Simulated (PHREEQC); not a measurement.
A solution holds 0.031 mol HF, 0.00014 mol (CH3)4NF, 0.00061 mol H4SiO4 and 0.004 mol HCl per kg of water, at 25 °C. Closed to the air; pH follows from the charge balance.

Computed with PHREEQC (ion-association model, phreeqc.dat).

Give the saturation index SI = log(IAP/K) of Chalcedony (SiO2), Quartz (SiO2), before anything precipitates. Which could form?

Chalcedony -5.58; Quartz -5.15. All of them are undersaturated. (pH 2.14.)

(CH3)4N+ isn't in the database: it is added as a free cation with an ion size of 4 Å. SiF6-2 is the database's only silicon fluoride.
